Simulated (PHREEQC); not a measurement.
Make-up at 35 °C: 0.017 mol NaH2PO4, 0.00023 mol Na2CO3 and 0.0044 mol KCl per kg of water. Closed to the air; pH follows from the charge balance.

Model: ion-association model, phreeqc.dat, run in PHREEQC.

Each row changes one thing in this solution. This is a speciation only: nothing precipitates in the calculation.

```
case                                             pH  ionic strength (mol/kgw)  HPO4-2 (mol/kgw)  H3PO4 (mol/kgw)  NaHPO4- (mol/kgw)
---------------------------------------  ----------  ------------------------  ----------------  ---------------  -----------------
as made                                        5.41                    0.0223          0.000434          9.10e-6            8.29e-6
Na2CO3 left out                                4.66                    0.0215           7.65e-5          5.34e-5            1.44e-6
NaH2PO4 from 0.017 to 0.17 mol/kgw       (withheld)                     0.176          0.000958         0.000567            9.72e-5
KCl left out                                   5.43                    0.0179          0.000434       (withheld)            8.72e-6
Na2CO3 from 0.00023 to 0.000115 mol/kgw  (withheld)                (withheld)          0.000240       (withheld)            4.56e-6
KCl from 0.0044 to 0.00044 mol/kgw             5.43                    0.0183          0.000434          8.90e-6            8.67e-6
```

Problem. What belongs in the gaps?

Solution. 
- NaH2PO4 from 0.017 to 0.17 mol/kgw, pH: 4.55
- KCl left out, H3PO4 (mol/kgw): 8.88e-6
- Na2CO3 from 0.00023 to 0.000115 mol/kgw, pH: 5.15
- Na2CO3 from 0.00023 to 0.000115 mol/kgw, ionic strength (mol/kgw): 0.0219
- Na2CO3 from 0.00023 to 0.000115 mol/kgw, H3PO4 (mol/kgw): 1.68e-5

Complexes and solids missing from the database can't appear.
